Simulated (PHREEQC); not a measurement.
PHREEQC input (ion-association model, wateq4f.dat):

```
SOLUTION 1
  temp 25
  units mol/kgw
  pH 7 charge
  F 0.072052
  Ag 5.2e-05
END
```

Output (species under 1e-12 mol/kgw left out):

```
Initial solution 1.

-----------------------------Solution composition------------------------------

	Elements           Molality       Moles

	Ag                5.200e-05   5.200e-05
	F                 7.205e-02   7.205e-02

----------------------------Description of solution----------------------------

                                       pH  =   2.196      Charge balance
                                       pe  =   4.000
                        Activity of water  =   0.999
                 Ionic strength (mol/kgw)  =   6.936e-03
                       Mass of water (kg)  =   1.000e+00
                 Total alkalinity (eq/kg)  =  -7.200e-02
                       Temperature (°C)  =  25.00
                  Electrical balance (eq)  =  -3.096e-11
 Percent error, 100*(Cat-|An|)/(Cat+|An|)  =  -0.00
                               Iterations  =   8
                                  Total H  = 1.110844e+02
                                  Total O  = 5.550622e+01

----------------------------Distribution of species----------------------------

                                               Log       Log       Log    mole V
   Species          Molality    Activity  Molality  Activity     Gamma  cm³/mol

   H+              6.885e-03   6.365e-03    -2.162    -2.196    -0.034      0.00
   OH-             1.718e-12   1.571e-12   -11.765   -11.804    -0.039     (0)
   H2O             5.551e+01   9.988e-01     1.744    -0.001     0.000     18.07
Ag            5.200e-05
   Ag+             5.143e-05   4.710e-05    -4.289    -4.327    -0.038     (0)
   AgF             5.721e-07   5.731e-07    -6.242    -6.242     0.001     (0)
F             7.205e-02
   HF              5.061e-02   5.069e-02    -1.296    -1.295     0.001     (0)
   H2F2            6.686e-03   6.697e-03    -2.175    -2.174     0.001     (0)
   F-              5.807e-03   5.311e-03    -2.236    -2.275    -0.039     (0)
   HF2-            1.129e-03   1.033e-03    -2.947    -2.986    -0.039     (0)
   AgF             5.721e-07   5.731e-07    -6.242    -6.242     0.001     (0)

------------------------------Saturation indices-------------------------------

  Phase               SI** log IAP   log K(298 K,   1 atm)

  Ag2O            -16.84     -4.26   12.58  Ag2O
  AgF:4H2O         -7.15     -6.60    0.55  AgF:4H2O
  AgMetal           5.18     -8.33  -13.51  Ag
  H2(g)           -12.39    -15.54   -3.15  H2
  H2O(g)           -1.51     -0.00    1.51  H2O
  O2(g)           -58.40    -61.30   -2.89  O2

**For a gas, SI = log10(fugacity). Fugacity = pressure * phi / 1 atm.
  For ideal gases, phi = 1.
```

No solid was allowed to form. Species that the database lacks are ignored. wateq4f.dat counts part of the HF as a dimer, H2F2, which phreeqc.dat doesn't know; its constant is uncertain. Rows of some solids may be left out of the saturation table. The pe isn't typed and stays at its default of 4, so the indices of metals, sulfur and redox gases mean little.
